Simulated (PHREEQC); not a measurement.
Part of a PHREEQC output (ion-association model, phreeqc.dat) (species under 1e-09 mol/kgw left out):

```
Initial solution 1.

-----------------------------Solution composition------------------------------

	Elements           Molality       Moles

	C(4)              9.600e-01   9.600e-01
	K                 1.920e+00   1.920e+00
	Na                9.600e-03   9.600e-03

----------------------------Description of solution----------------------------

                                       pH  =  11.907      Charge balance
                                       pe  =   4.000
    Specific Conductance (µS/cm,  25°C)  = 97620
                        Density (g/cm³)  =   1.10434
                               Volume (L)  =   1.02611
                        Activity of water  =   0.951
                 Ionic strength (mol/kgw)  =   2.872e+00
                       Mass of water (kg)  =   1.000e+00
                 Total alkalinity (eq/kg)  =   1.930e+00
                       Total CO2 (mol/kg)  =   9.600e-01
                       Temperature (°C)  =  25.00
                  Electrical balance (eq)  =   7.132e-11
 Percent error, 100*(Cat-|An|)/(Cat+|An|)  =   0.00
                               Iterations  =  10
                                  Total H  = 1.110333e+02
                                  Total O  = 5.840147e+01

----------------------------Distribution of species----------------------------

                                               Log       Log       Log    mole V
   Species          Molality    Activity  Molality  Activity     Gamma  cm³/mol

   OH-             1.525e-02   7.764e-03    -1.817    -2.110    -0.293      0.59
   H2O             5.551e+01   9.507e-01     1.744    -0.022     0.000     18.07
C(4)          9.600e-01
   CO3-2           9.483e-01   1.300e-01    -0.023    -0.886    -0.863      2.37
   NaCO3-          6.074e-03   7.982e-03    -2.217    -2.098     0.119     14.04
   HCO3-           5.646e-03   3.435e-03    -2.248    -2.464    -0.216     32.87
   NaHCO3          3.288e-06   6.370e-06    -5.483    -5.196     0.287      1.80
   CO2             5.198e-09   1.007e-08    -8.284    -7.997     0.287     34.43
K             1.920e+00
   K+              1.920e+00   1.080e+00     0.283     0.033    -0.250     10.74
Na            9.600e-03
   NaCO3-          6.074e-03   7.982e-03    -2.217    -2.098     0.119     14.04
   Na+             3.523e-03   3.297e-03    -2.453    -2.482    -0.029      0.44
   NaHCO3          3.288e-06   6.370e-06    -5.483    -5.196     0.287      1.80

------------------------------Saturation indices-------------------------------

  Phase               SI** log IAP   log K(298 K,   1 atm)

  CO2(g)           -6.53     -8.00   -1.47  CO2
  H2(g)           -31.86    -34.96   -3.10  H2
  H2O(g)           -1.52     -0.02    1.50  H2O
  O2(g)           -19.60    -22.50   -2.89  O2

**For a gas, SI = log10(fugacity). Fugacity = pressure * phi / 1 atm.
  For ideal gases, phi = 1.
```

### Question
What share of the Na does its main species hold, and what mean charge does dissolved Na carry?

### Answer
NaCO3- holds 63 % of the Na; over all its species the charge per Na is -0.27.

No solid was allowed to form. The ionic strength is past about 0.7 mol/kgw, beyond the range of this activity model, so the values are rough. Rows of some solids may be left out of the saturation table. The pe isn't typed and stays at its default of 4, so the indices of metals, sulfur and redox gases mean little.
